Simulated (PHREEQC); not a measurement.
0.56 mol of Pyrite (FeS2) reacts with 1 kg of water holding 0.0012 mol/kgw NaHCO3 at 25 °C by the database's rate law, with log area 0 (m² per mol), exponents 0.67, 0.5 (O2) and -0.11 (H+). Oxygen alone is held at its pressure in air (log pO2 = -0.68). No CO2 enters from the air. Solids allowed: Goethite. Others were left out.

Equilibrium calculation in PHREEQC: ion-association model, phreeqc.dat.

```csv
time (s),pH,dissolved Fe (mol/kgw),dissolved S (mol/kgw),Goethite (mol)
60000,7.37,3.76e-14,4.98e-5,2.49e-5
95100,7.17,4.29e-14,7.59e-5,3.79e-5
151000,6.96,?,0.000115,5.76e-5
239000,6.72,6.98e-14,0.000174,8.69e-5
379000,?,1.07e-13,0.000261,0.000131
600000,6.07,2.18e-13,0.000388,0.000194
951000,5.19,1.51e-12,0.000563,0.000282
1510000,3.57,?,0.000749,0.000375
2390000,?,?,0.000990,0.000495
3790000,2.89,4.38e-9,0.00134,0.000671
6000000,2.67,?,0.00187,0.000933
9510000,2.48,8.60e-8,0.00265,0.00133
1.51e7,?,?,0.00385,0.00192
2.39e7,2.13,1.43e-6,0.00564,0.00282
3.79e7,1.97,5.49e-6,0.00837,0.00418
6.00e7,1.81,2.04e-5,0.0125,0.00623
```

Task: Some entries are withheld; supply them.

Result: 
- 151000, dissolved Fe (mol/kgw): 5.24e-14
- 379000, pH: 6.45
- 1510000, dissolved Fe (mol/kgw): 1.36e-10
- 2390000, pH: 3.16
- 2390000, dissolved Fe (mol/kgw): 8.83e-10
- 6000000, dissolved Fe (mol/kgw): 1.99e-8
- 1.51e7, pH: 2.30
- 1.51e7, dissolved Fe (mol/kgw): 3.59e-7
